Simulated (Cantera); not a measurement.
**Thermodynamics of silicon carbide growth, feed SiH4 + C2H2 + H2**

Charge: 1 mol SiH4, 0.39 mol C2H2, 980 mol H2.

Method: chemical equilibrium by Gibbs-energy minimisation in Cantera with the NASA 1993 tables (ideal gas, pure condensed phases). Candidate condensed phases: C, C6H6, C7H8, C8H18, Si, SiC; 87 gas species. Mutual solubility and eutectic melting of coexisting phases are not modelled. Equilibrium is a limit: real reactors are often held back by kinetics, nucleation or transport.

Stable condensed phases:

```
T in °C \ P in Pa
            100    200    400    790   1600   3200   6300  13000  25000  50000 100000
   1700       A      A      B      B      B      B      B      B      B      C      C
   1600       B      B      B      B      B      B      B      C      C      C      C
   1500       B      B      B      B      C      C      C      C      C      C      C
   1400       B      B      C      C      C      C      C      C      C      C      C
   1300       C      C      C      C      C      C      C      C      C      C      C
   1200       C      C      C      C      C      C      C      C      C      C      C
   1100       C      C      C      C      C      C      C      C      C      C      C
   1000       C      C      C      C      C      C      C      C      C      C      C
    900       C      C      C      C      C      C      C      C      C      C      C
    800       C      C      C      C      C      C      C      C      C      C      C
```

A: gas only; B: SiC; C: Si + SiC.
